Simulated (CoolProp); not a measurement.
CHF3 (R23) at 186.89 K and 0.0419 MPa flows at 0.072 m/s in a round tube of 20 mm bore and 1.5 µm roughness, fully developed (64/Re and Nu = 3.66 if laminar; Colebrook and Gnielinski if turbulent). Each further row changes one setting.

The numbers come from the reference Helmholtz-energy equation of state, Penoncello 2003 in CoolProp.

| case | Reynolds number | Darcy friction factor | pressure drop (Pa/m) | heat-transfer coefficient (W/(m² K)) | mass flow (kg/h) |
|---|---|---|---|---|---|
| as stated | 300 | 0.213 | ___ | 1.39 | ___ |
| velocity 0.144 m/s | 600 | 0.107 | 0.106 | 1.39 | ___ |
| diameter 40 mm | 600 | 0.107 | ___ | ___ | ___ |

**Question.** What belongs in the gaps?

**Answer.** 
- as stated, pressure drop (Pa/m): 0.0532
- as stated, mass flow (kg/h): 0.157
- velocity 0.144 m/s, mass flow (kg/h): 0.313
- diameter 40 mm, pressure drop (Pa/m): 0.0133
- diameter 40 mm, heat-transfer coefficient (W/(m² K)): 0.693
- diameter 40 mm, mass flow (kg/h): 0.627

Viscosity comes from a separate model (Shan 2000). Thermal conductivity comes from a separate model (Shan 2000).
